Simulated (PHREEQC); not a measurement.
Solution (25 °C): 2e-05 mol H4SiO4 and 3.5e-05 mol K2CO3 per kg of water. Closed to the air; pH follows from the charge balance.

All values are PHREEQC results (ion-association model, wateq4f.dat), not measurements.

Question: Give the saturation index SI = log(IAP/K) of SiO2(a) (SiO2), Chalcedony (SiO2), Quartz (SiO2), before anything precipitates. Which could form?

Answer: SiO2(a) -2.13; Chalcedony -1.29; Quartz -0.86. All of them are undersaturated. (pH 9.40.)
